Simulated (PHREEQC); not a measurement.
Make-up at 25 °C: 0.017 mol/kgw HF, 0.00071 mol/kgw (CH3)4NF, 0.00018 mol/kgw H2SiF6 and 0.011 mol/kgw H3PO4. Closed to the air; pH follows from the charge balance.

Equilibrium calculation in PHREEQC: ion-association model, phreeqc.dat.

This is a speciation only: nothing precipitates in the calculation.

Problem. Estimate the pH, ionic strength.

Solution. pH 2.17; ionic strength 0.00817 mol/kgw.

Problem. In which forms is F present?

Solution. HF 84 %, F- 9.2 %, SiF6-2 5.7 %, HF2- 1.1 % of the F.

(CH3)4N+ isn't in the database: it is added as a free cation with an ion size of 4 Å. SiF6-2 is the database's only silicon fluoride.
